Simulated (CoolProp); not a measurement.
Properties of CF3OCH3 (HFE-143m) along the isobar 5.33 MPa (Tc = 377.9 K, pc = 3.645 MPa, ω = 0.289).

Computed with CoolProp (reference Helmholtz-energy equation of state, Akasaka 2012).

```csv
T (K),phase,density (kg/m³),speed of sound (m/s),Joule-Thomson coefficient (K/MPa),expansivity (1/kK)
262.7,liquid,1217,688.4,…,2.172
278.1,liquid,1175,628.3,-0.2124,2.356
293.5,liquid,1131,568.2,-0.1481,2.598
308.9,liquid,1084,507.8,-0.06017,2.929
324.3,liquid,1033,446.7,0.06586,3.402
339.7,liquid,975.1,384.1,0.2585,…
355.1,liquid,907.3,319.4,0.5814,5.352
370.4,liquid,822.4,251.5,…,…
385.8,supercritical,695.5,175.1,2.964,15.93
401.2,supercritical,444.2,…,8.574,36.00
416.6,supercritical,300.1,126.7,…,17.33
```

Q: What belongs in the gaps?

A: 
- 262.7, Joule-Thomson coefficient (K/MPa): -0.2612
- 339.7, expansivity (1/kK): 4.126
- 370.4, Joule-Thomson coefficient (K/MPa): 1.210
- 370.4, expansivity (1/kK): 7.832
- 401.2, speed of sound (m/s): 116.8
- 416.6, Joule-Thomson coefficient (K/MPa): 9.441
